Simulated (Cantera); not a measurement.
Input: 1 mol c-C₄F₈, 0.18 mol HCl, 3.2 mol H₂, held at 2000 K and 16.0 Pa.

Method: chemical equilibrium by Gibbs-energy minimisation in Cantera with the NASA 1993 tables (ideal gas, pure condensed phases). The feed counts by its element totals alone. Equilibrium is a limit: real reactors are often held back by kinetics, nucleation or transport.

```tsv
species	before	after
HF	0.825	0.535
H₂	1.15e-7	0.356
H	4.37e-5	0.0767
F	0.128	4.74e-5
CF₂	0.0230	3.14e-9
HCl	7.97e-5	0.0277
Cl	0.0225	0.00444
CF₄	0.000683	<1e-9
C₂H₂ (acetylene)	<1e-9	0.000273
CF₃	0.000109	<1e-9
CF	0.000596	2.20e-7
C(graphite), mol	3.81	0.997
```
Gas species are given as mole fractions.

Task: Name the change that produced these shifts.
A. H₂ from 3.2 to 1.1 mol
B. c-C₄F₈ replaced by CHF₃
C. temperature from 2000 K to 973.15 K
D. pressure from 16.0 Pa to 3300 Pa

Result: B, c-C₄F₈ replaced by CHF₃
